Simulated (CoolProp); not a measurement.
Vapour pressure (MPa) of CF3OCH3 (HFE-143m): the reference equation beside estimates from Tc = 104.8 °C, pc = 3.645 MPa, ω = 0.289.

Model: reference Helmholtz-energy equation of state, Akasaka 2012, in CoolProp.

| T (°C) | reference | Lee-Kesler | van der Waals | Soave-Redlich-Kwong | Peng-Robinson |
|---|---|---|---|---|---|
| -19.95 | 0.1184 | 0.1182 | 0.5821 | 0.1182 | 0.1186 |
| -14.55 | 0.1480 | 0.1481 | 0.6500 | 0.1480 | 0.1480 |
| -9.15 | 0.1831 | 0.1835 | 0.7230 | 0.1834 | 0.1829 |
| -3.85 | 0.2233 | 0.2244 | 0.7997 | 0.2242 | 0.2231 |
| 1.55 | 0.2711 | 0.2727 | 0.8831 | 0.2726 | 0.2707 |
| 6.85 | 0.3252 | 0.3275 | 0.9702 | 0.3275 | 0.3247 |
| 12.25 | 0.3884 | 0.3915 | 1.064 | 0.3918 | 0.3878 |
| 17.55 | 0.4591 | 0.4629 | 1.162 | 0.4638 | 0.4586 |
| 22.95 | 0.5406 | 0.5453 | 1.268 | 0.5470 | 0.5404 |
| 28.35 | 0.6327 | 0.6381 | 1.380 | 0.6409 | 0.6328 |

Absolute difference from the reference over all 10 rows, mean and median: Lee-Kesler 0.6 and 0.6 %, van der Waals 228.8 and 212.0 %, Soave-Redlich-Kwong 0.6 and 0.6 %, Peng-Robinson 0.1 and 0.1 %.
